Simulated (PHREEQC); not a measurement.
## Hard or scaling water: speciation

A solution holds 0.0015 mol/kgw Ca(HCO3)2, 0.00023 mol/kgw NaF and 1.7e-06 mol/kgw H4SiO4, at 25 °C. Closed to the air; pH follows from the charge balance.

Equilibrium calculation in PHREEQC: ion-association model, phreeqc.dat.

Problem. Give the saturation index SI = log(IAP/K) of Quartz (SiO2), Chalcedony (SiO2), Fluorite (CaF2), before anything precipitates. Which could form?

Solution. Quartz -1.80; Chalcedony -2.23; Fluorite +0.29. Supersaturated: Fluorite. (pH 8.09.)

SiF6-2 is the database's only silicon fluoride.

A positive SI says that a solid can form, not how fast.
